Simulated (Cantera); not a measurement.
Feed: 1 mol C2H5OH, 0.035 mol H2O, 0.21 mol N2, held at 2427 °C and 1000 Pa.

Method: chemical equilibrium by Gibbs-energy minimisation in Cantera with the NASA 1993 tables (ideal gas, pure condensed phases). Candidate condensed phases: C, C6H6, C7H8, C8H18, H2O; 136 gas species. Equilibrium is a limit: real reactors are often held back by kinetics, nucleation or transport.

Base state: H2 0.388, H 0.354, CO 0.199, N2 0.0326, HCN 0.0126, C2H2 (acetylene) 0.00915, HNC 0.00183, C2H 0.000886 (mole fractions); condensed: C(graphite).

**Question.** What changes in the equilibrium state with this change: C2H5OH replaced by CH4?

**Answer.** 
```
species              before     after
-----------------  --------  --------
H2                    0.388     0.491
H                     0.354     0.398
N2                   0.0326    0.0618
CO                    0.199    0.0123
HCN                  0.0126    0.0196
C2H2 (acetylene)    0.00915    0.0116
C2N2                7.68e-6   1.46e-5
HNC                 0.00183   0.00283
CN                 0.000865   0.00119
C2H2 (vinylidene)   1.33e-5   1.68e-5
C4H2                8.97e-5  0.000113
C(graphite), mol      0.762     0.816
```
